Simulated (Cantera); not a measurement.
# Stirred combustor or abatement burner

A perfectly stirred reactor is fed with 2.29 % C2H4, 9.05 % O2, 88.7 % N2, at 3.60 bar; it is adiabatic with a 698 K inlet, and is followed from long to short residence time, starting on the burning branch (τ in s: 0.087, 0.038, 0.016, 0.0069, 0.003, 0.0013, 0.00055, 0.00024, 0.0001, 4.4e-05, 1.9e-05, 8.1e-06).

Computed with Cantera and GRI-Mech 3.0 (53 species, 325 reactions). GRI-Mech 3.0 was tuned for natural gas; its chemistry of ethylene as a main component is partial and can be far from experiment.

| τ (s) | T (K) | x C2H4 | x O2 | x CO | x CH2O | x HCN | x N2O |
|---|---|---|---|---|---|---|---|
| 0.087 | 1566 | 7.11e-6 | 0.0219 | 0.000305 | 3.96e-7 | 8.39e-9 | 1.47e-6 |
| 0.038 | 1563 | 1.16e-5 | 0.0220 | 0.000530 | 7.24e-7 | 1.20e-8 | 1.65e-6 |
| 0.016 | 1558 | 1.90e-5 | 0.0222 | 0.000941 | 1.36e-6 | 1.64e-8 | 1.62e-6 |
| 0.0069 | 1551 | 3.07e-5 | 0.0226 | 0.00164 | 2.53e-6 | 2.36e-8 | 1.45e-6 |
| 0.0030 | 1538 | 4.97e-5 | 0.0233 | 0.00282 | 4.68e-6 | 3.87e-8 | 1.22e-6 |
| 0.0013 | 1516 | 8.45e-5 | 0.0245 | 0.00487 | 8.83e-6 | 7.03e-8 | 9.89e-7 |
| 0.00055 | 1477 | 0.000166 | 0.0269 | 0.00870 | 1.84e-5 | 1.29e-7 | 7.43e-7 |
| 0.00024 | 698 | 0.0229 | 0.0905 | <1e-12 | <1e-12 | <1e-12 | <1e-12 |
| 0.00010 | 698 | 0.0229 | 0.0905 | <1e-12 | <1e-12 | <1e-12 | <1e-12 |
| 4.4e-5 | 698 | 0.0229 | 0.0905 | <1e-12 | <1e-12 | <1e-12 | <1e-12 |
| 1.9e-5 | 698 | 0.0229 | 0.0905 | <1e-12 | <1e-12 | <1e-12 | <1e-12 |
| 8.1e-6 | 698 | 0.0229 | 0.0905 | <1e-12 | <1e-12 | <1e-12 | <1e-12 |
x: mole fraction; the columns are a selection and need not sum to one.
